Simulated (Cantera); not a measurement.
Input (Python, Cantera):

```python
import numpy as np
import cantera as ct

gas = ct.Solution("gri30.yaml")
gas.TPX = 775, 100000, {'CH4': 1, 'O2': 2.3, 'N2': 8.64, 'CO2': 1.1}
inlet = ct.Reservoir(gas, clone=True)
gas.equilibrate("HP")  # start burning
reactor = ct.IdealGasConstPressureReactor(gas, energy="on", clone=False)
exhaust = ct.Reservoir(gas, clone=True)
tau = [0.025, 0.0097, 0.0038, 0.0015, 0.00057, 0.00022, 8.7e-05, 3.4e-05, 1.3e-05][0]
for a, b in ((inlet, reactor), (reactor, exhaust)):
    ct.MassFlowController(a, b, mdot=lambda t: reactor.mass / tau)
net = ct.ReactorNet([reactor])
show = ['CH4', 'O2', 'NO', 'H2O2', 'CH2CO', 'C2H6']

rows = []
print(f"{'tau/s':>10s}{'T/K':>9s}" + "".join(f"{s:>11s}" for s in show))
for tau in [0.025, 0.0097, 0.0038, 0.0015, 0.00057, 0.00022, 8.7e-05, 3.4e-05, 1.3e-05]:
    net.initial_time = 0.0
    net.advance(30 * tau)
    before = gas.X
    net.advance(40 * tau)
    drift = np.max(np.abs(gas.X - before) / (gas.X + 1e-9))
    rows.append([gas.T, *gas[show].X, drift])
    print(f"{tau:10.3e}{gas.T:9.1f}" + "".join(f"{x:11.3e}" for x in gas[show].X))
```

Result:

```
     tau/s      T/K        CH4         O2         NO       H2O2      CH2CO       C2H6
 2.500e-02   2194.3  8.779e-06  2.707e-02  5.456e-04  9.346e-08  1.805e-09  1.196e-11
 9.700e-03   2162.2  1.829e-05  2.882e-02  2.902e-04  1.072e-07  5.031e-09  4.849e-11
 3.800e-03   2113.4  3.667e-05  3.127e-02  1.571e-04  1.361e-07  1.284e-08  1.756e-10
 1.500e-03   2050.9  7.442e-05  3.429e-02  8.794e-05  1.847e-07  3.093e-08  6.372e-10
 5.700e-04   1975.9  1.648e-04  3.790e-02  5.066e-05  2.610e-07  8.164e-08  2.769e-09
 2.200e-04   1896.7  3.980e-04  4.219e-02  2.990e-05  3.674e-07  2.639e-07  1.536e-08
 8.700e-05   1812.6  1.152e-03  4.897e-02  1.623e-05  5.061e-07  1.356e-06  1.512e-07
 3.400e-05    775.0  7.669e-02  1.764e-01 -6.445e-19  2.214e-18 -4.708e-18 -1.087e-16
 1.300e-05    775.0  7.669e-02  1.764e-01 -1.964e-23  4.228e-19 -1.435e-22 -3.312e-21
```

Detailed kinetics in Cantera: GRI-Mech 3.0 (53 species, 325 reactions).
